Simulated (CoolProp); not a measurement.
100 sccm (0 °C, 1 atm) of nitrogen bubbles through liquid acetone at 274.4 K and leaves saturated at a total pressure of 0.0583 MPa (ideal gas phase). Each further row changes one setting.

Computed with CoolProp (reference Helmholtz-energy equation of state, Lemmon 2006). It is a short technical equation, of lower accuracy than the large ones.

```json
[
 {"case": "as stated", "vapour pressure (kPa)": "9.93", "mole fraction of vapour": "0.170", "delivery (mg/min)": "(withheld)", "delivery (sccm)": "(withheld)", "change of delivery for a bath 1 K warmer (%)": "(withheld)"},
 {"case": "bath temperature 279.4 K", "vapour pressure (kPa)": "12.8", "mole fraction of vapour": "0.220", "delivery (mg/min)": "73.2", "delivery (sccm)": "(withheld)", "change of delivery for a bath 1 K warmer (%)": "6.7"},
 {"case": "total pressure 0.117 MPa", "vapour pressure (kPa)": "9.93", "mole fraction of vapour": "0.0849", "delivery (mg/min)": "(withheld)", "delivery (sccm)": "(withheld)", "change of delivery for a bath 1 K warmer (%)": "(withheld)"}
]
```

Problem. Fill in the missing entries.

Solution. 
- as stated, delivery (mg/min): 53.2
- as stated, delivery (sccm): 20.5
- as stated, change of delivery for a bath 1 K warmer (%): 6.5
- bath temperature 279.4 K, delivery (sccm): 28.2
- total pressure 0.117 MPa, delivery (mg/min): 24.0
- total pressure 0.117 MPa, delivery (sccm): 9.28
- total pressure 0.117 MPa, change of delivery for a bath 1 K warmer (%): 5.9
